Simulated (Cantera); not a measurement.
Cantera run:

```python
import numpy as np
import cantera as ct

gas_names = [...]  # 123 gases of nasa_gas.yaml made of C, H, O, Si
cond_names = """
    C(gr) C6H6(L) C7H8(L) C8H18(L),n-octa H2O(s) H2O(L) Si(cr) Si(L) SiC(b) SiO2(Lqz) SiO2(hqz) SiO2(L)
""".split()


# ... load() reads the species with a 1 bar reference pressure and builds the phases ...
atoms = {
    'Si': {'Si': 1},
    'CO2': {'C': 1, 'O': 2},
    'H2': {'H': 2},
}
top_T = {'C(gr)': 4500, 'SiC(b)': 3050}  # K; cautious upper limits of use, not melting points


# ... equilibrate(T, P, feed) seeds the gas with the atoms and calls Mixture.equilibrate('TP', solver="vcs", rtol=1e-11, max_steps=5000) ...
results = []
feed = {'Si': 1, 'CO2': 0.045, 'H2': 2.7}  # mol
for P in [0.1, 1.5, 22, 320, 4600, 68000, 1000000]:
    for T in [1100, 1175, 1250, 1325, 1400, 1475, 1550, 1625, 1700, 1775, 1850]:
        mix = equilibrate(T, P, feed)
        results.append((T, P, feed, dict(zip(mix.species_names, mix.species_moles))))

for T, P, feed, n in results:
    print(f"{T:7g} {P:10.4g}  " + (" + ".join(c for c in cond_names if n.get(c, 0) > 1e-12) or "gas only"))
```

It prints:

```
   1100        0.1  Si(cr) + SiC(b) + SiO2(hqz)
   1175        0.1  Si(cr) + SiC(b)
   1250        0.1  Si(cr) + SiC(b)
   1325        0.1  Si(cr) + SiC(b)
   1400        0.1  Si(cr) + SiC(b)
   1475        0.1  Si(cr) + SiC(b)
   1550        0.1  Si(cr) + SiC(b)
   1625        0.1  Si(cr) + SiC(b)
   1700        0.1  SiC(b)
   1775        0.1  gas only
   1850        0.1  gas only
   1100        1.5  Si(cr) + SiC(b) + SiO2(hqz)
   1175        1.5  Si(cr) + SiC(b) + SiO2(hqz)
   1250        1.5  Si(cr) + SiC(b)
   1325        1.5  Si(cr) + SiC(b)
   1400        1.5  Si(cr) + SiC(b)
   1475        1.5  Si(cr) + SiC(b)
   1550        1.5  Si(cr) + SiC(b)
   1625        1.5  Si(cr) + SiC(b)
   1700        1.5  Si(L) + SiC(b)
   1775        1.5  Si(L) + SiC(b)
   1850        1.5  SiC(b)
   1100         22  Si(cr) + SiC(b) + SiO2(hqz)
   1175         22  Si(cr) + SiC(b) + SiO2(hqz)
   1250         22  Si(cr) + SiC(b) + SiO2(hqz)
   1325         22  Si(cr) + SiC(b)
   1400         22  Si(cr) + SiC(b)
   1475         22  Si(cr) + SiC(b)
   1550         22  Si(cr) + SiC(b)
   1625         22  Si(cr) + SiC(b)
   1700         22  Si(L) + SiC(b)
   1775         22  Si(L) + SiC(b)
   1850         22  Si(L) + SiC(b)
   1100        320  Si(cr) + SiC(b) + SiO2(hqz)
   1175        320  Si(cr) + SiC(b) + SiO2(hqz)
   1250        320  Si(cr) + SiC(b) + SiO2(hqz)
   1325        320  Si(cr) + SiC(b) + SiO2(hqz)
   1400        320  Si(cr) + SiC(b) + SiO2(hqz)
   1475        320  Si(cr) + SiC(b)
   1550        320  Si(cr) + SiC(b)
   1625        320  Si(cr) + SiC(b)
   1700        320  Si(L) + SiC(b)
   1775        320  Si(L) + SiC(b)
   1850        320  Si(L) + SiC(b)
   1100       4600  Si(cr) + SiC(b) + SiO2(hqz)
   1175       4600  Si(cr) + SiC(b) + SiO2(hqz)
   1250       4600  Si(cr) + SiC(b) + SiO2(hqz)
   1325       4600  Si(cr) + SiC(b) + SiO2(hqz)
   1400       4600  Si(cr) + SiC(b) + SiO2(hqz)
   1475       4600  Si(cr) + SiC(b) + SiO2(hqz)
   1550       4600  Si(cr) + SiC(b) + SiO2(hqz)
   1625       4600  Si(cr) + SiC(b)
   1700       4600  Si(L) + SiC(b)
   1775       4600  Si(L) + SiC(b)
   1850       4600  Si(L) + SiC(b)
   1100    6.8e+04  Si(cr) + SiC(b) + SiO2(hqz)
   1175    6.8e+04  Si(cr) + SiC(b) + SiO2(hqz)
   1250    6.8e+04  Si(cr) + SiC(b) + SiO2(hqz)
   1325    6.8e+04  Si(cr) + SiC(b) + SiO2(hqz)
   1400    6.8e+04  Si(cr) + SiC(b) + SiO2(hqz)
   1475    6.8e+04  Si(cr) + SiC(b) + SiO2(hqz)
   1550    6.8e+04  Si(cr) + SiC(b) + SiO2(hqz)
   1625    6.8e+04  Si(cr) + SiC(b) + SiO2(hqz)
   1700    6.8e+04  Si(L) + SiC(b) + SiO2(L)
   1775    6.8e+04  Si(L) + SiC(b)
   1850    6.8e+04  Si(L) + SiC(b)
   1100      1e+06  Si(cr) + SiC(b) + SiO2(hqz)
   1175      1e+06  Si(cr) + SiC(b) + SiO2(hqz)
   1250      1e+06  Si(cr) + SiC(b) + SiO2(hqz)
   1325      1e+06  Si(cr) + SiC(b) + SiO2(hqz)
   1400      1e+06  Si(cr) + SiC(b) + SiO2(hqz)
   1475      1e+06  Si(cr) + SiC(b) + SiO2(hqz)
   1550      1e+06  Si(cr) + SiC(b) + SiO2(hqz)
   1625      1e+06  Si(cr) + SiC(b) + SiO2(hqz)
   1700      1e+06  Si(L) + SiC(b) + SiO2(L)
   1775      1e+06  Si(L) + SiC(b) + SiO2(L)
   1850      1e+06  Si(L) + SiC(b) + SiO2(L)
```

Equilibrium computed with Cantera from the NASA thermochemical tables; the gas is ideal and each condensed phase is pure. Each liquid is taken as pure. Mutual solubility and eutectic melting of coexisting phases are not modelled. The tables hold silica as quartz up to 1696 K and as liquid above; real silica turns to tridymite and cristobalite and melts near 1996 K.
